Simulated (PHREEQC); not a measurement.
Consider water at 25 °C with 0.12 mol ZnSO4, 8.8e-05 mol NaCl and 0.00069 mol NiCl2 per kg of water. Closed to the air; pH follows from the charge balance.

Model: ion-association model, wateq4f.dat, run in PHREEQC.

### Question
Give the saturation index SI = log(IAP/K) of Zn(OH)2-e (Zn(OH)2), Goslarite (ZnSO4:7H2O), Zincite(c) (ZnO), before anything precipitates. Which could form?

### Answer
Zn(OH)2-e -2.23; Goslarite -1.73; Zincite(c) -1.87. All of them are undersaturated. (pH 5.51.)

A positive SI says that a solid can form, not how fast.
